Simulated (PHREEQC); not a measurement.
# Brackish or sea water: speciation

A made-up water analysis in mmol/kgw, 37 °C, pH 6.88: Na 213; K 6.84; Ca 4.83; Mg 38.9; Cl 303; S(6) 5; Alkalinity (meq/kgw) 4.02; Ba 0.02.

Valence states are taken as typed.

Equilibrium calculation in PHREEQC: Pitzer model, pitzer.dat.

Precipitation was switched off in this run.

Question: What activity of water does the model give?

Answer: activity of water 0.991.

Question: In which forms is C present?

Answer: HCO3- 85 %, CO2 14 % of the C.

The solution is supersaturated, for example in Barite, so a real one may precipitate; this is no full list. Constants without temperature data keep their 25 °C values here.
